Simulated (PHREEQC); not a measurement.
Part of a PHREEQC output (ion-association model, phreeqc.dat) (species under 1e-09 mol/kgw left out):

```
Initial solution 1.

-----------------------------Solution composition------------------------------

	Elements           Molality       Moles

	F                 3.100e-02   3.100e-02
	Na                1.200e-04   1.200e-04

----------------------------Description of solution----------------------------

                                       pH  =   2.365      Charge balance
                                       pe  =   4.000
    Specific Conductance (µS/cm,  25°C)  = 1763
                        Density (g/cm³)  =   0.99734
                               Volume (L)  =   1.00329
                        Activity of water  =   0.999
                 Ionic strength (mol/kgw)  =   4.735e-03
                       Mass of water (kg)  =   1.000e+00
                 Total alkalinity (eq/kg)  =  -3.088e-02
                       Temperature (°C)  =  25.00
                  Electrical balance (eq)  =  -1.857e-15
 Percent error, 100*(Cat-|An|)/(Cat+|An|)  =  -0.00
                               Iterations  =   8
                                  Total H  = 1.110433e+02
                                  Total O  = 5.550622e+01

----------------------------Distribution of species----------------------------

                                               Log       Log       Log    mole V
   Species          Molality    Activity  Molality  Activity     Gamma  cm³/mol

   H+              4.615e-03   4.315e-03    -2.336    -2.365    -0.029      0.00
   H2O             5.551e+01   9.994e-01     1.744    -0.000     0.000     18.07
F             3.100e-02
   HF              2.584e-02   2.587e-02    -1.588    -1.587     0.000     12.50
   F-              4.308e-03   3.997e-03    -2.366    -2.398    -0.033     -1.28
   HF2-            4.271e-04   3.967e-04    -3.369    -3.402    -0.032     22.10
   NaF             2.557e-07   2.560e-07    -6.592    -6.592     0.000      7.26
Na            1.200e-04
   Na+             1.197e-04   1.113e-04    -3.922    -3.953    -0.032     -1.42
   NaF             2.557e-07   2.560e-07    -6.592    -6.592     0.000      7.26

------------------------------Saturation indices-------------------------------

  Phase               SI** log IAP   log K(298 K,   1 atm)

  H2(g)           -12.78    -15.88   -3.10  H2
  H2O(g)           -1.50     -0.00    1.50  H2O
  O2(g)           -57.73    -60.62   -2.89  O2

**For a gas, SI = log10(fugacity). Fugacity = pressure * phi / 1 atm.
  For ideal gases, phi = 1.
```

Problem. What share of the F does its main species hold, and what mean charge does dissolved F carry?

Solution. HF holds 83 % of the F; over all its species the charge per F is -0.15.

No solid was allowed to form. Species that the database lacks are ignored. Rows of some solids may be left out of the saturation table. The pe isn't typed and stays at its default of 4, so the indices of metals, sulfur and redox gases mean little. The printed conductance leaves out ions that have no diffusion coefficient in the database.
